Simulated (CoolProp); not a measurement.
The fluid at 293.15 K and 8.77 MPa (liquid) is heated at constant pressure to 361 K. The same conditions are run with several fluids, on thermodynamics alone (safety and materials aside).

The numbers come from the reference Helmholtz-energy equation of state of each fluid (CHF3 (R23): Penoncello 2003; ethylbenzene: Zhou 2012; isobutene: Lemmon 2005; R236FA: Pan 2012; water: Wagner 2002) in CoolProp.

```csv
fluid,heat (kJ/kg),final phase,final density (kg/m³)
CHF3 (R23),?,supercritical,320
ethylbenzene,124,liquid,816
isobutene,?,liquid,?
R236FA,?,liquid,?
water,?,liquid,?
```

Q: Complete the blanks.

A: 
- CHF3 (R23), heat (kJ/kg): 152
- isobutene, heat (kJ/kg): 167
- isobutene, final density (kg/m³): 526
- R236FA, heat (kJ/kg): 85.0
- R236FA, final density (kg/m³): 1190
- water, heat (kJ/kg): 283
- water, final density (kg/m³): 971
